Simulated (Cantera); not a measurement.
# Formation from one mole of O2

Cantera with NASA thermochemical tables; ideal gases at 1 bar, condensed phases pure. Values are per mole of reaction as written; species without (g) are pure solids or liquids, kept so even where they would boil at 1 bar.

1.333 Fe + O2(g) → 0.6667 Fe2O3

```csv
T (K),ΔH° (kJ),ΔS° (J/K),ΔG° (kJ),log10 K
1273,-539.6,-165.1,-329.4,13.51
1298,-539.3,-164.9,-325.2,13.09
1323,-538.9,-164.6,-321.1,12.68
1348,-538.6,-164.4,-317.0,12.28
1373,-538.4,-164.2,-312.9,11.90
1398,-538.1,-164.0,-308.8,11.54
1423,-537.8,-163.8,-304.7,11.18
1448,-537.5,-163.6,-300.6,10.84
1473,-537.3,-163.5,-296.5,10.51
1498,-537.0,-163.3,-292.4,10.20
1523,-536.8,-163.1,-288.4,9.89
```

2 Pb + O2(g) → 2 PbO

```
T (K)  ΔH° (kJ)  ΔS° (J/K)  ΔG° (kJ)  log10 K
-----  --------  ---------  --------  -------
1273     -376.7     -146.3    -190.5     7.81
1298     -375.8     -145.6    -186.8     7.52
1323     -374.8     -144.9    -183.2     7.23
1348     -373.9     -144.2    -179.6     6.96
1373     -373.0     -143.5    -176.0     6.69
1398     -372.1     -142.8    -172.4     6.44
1423     -371.2     -142.2    -168.8     6.20
1448     -370.3     -141.6    -165.3     5.96
1473     -369.3     -140.9    -161.7     5.74
1498     -368.4     -140.3    -158.2     5.52
1523     -367.5     -139.7    -154.7     5.31
```

2 C + O2(g) → 2 CO(g)

```csv
T (K),ΔH° (kJ),ΔS° (J/K),ΔG° (kJ),log10 K
1273,-227.4,173.6,-448.4,18.40
1298,-227.7,173.3,-452.7,18.22
1323,-228.0,173.1,-457.0,18.04
1348,-228.4,172.8,-461.4,17.88
1373,-228.7,172.6,-465.7,17.72
1398,-229.0,172.4,-470.0,17.56
1423,-229.4,172.1,-474.3,17.41
1448,-229.7,171.9,-478.6,17.26
1473,-230.1,171.6,-482.9,17.12
1498,-230.4,171.4,-487.2,16.99
1523,-230.8,171.2,-491.5,16.86
```
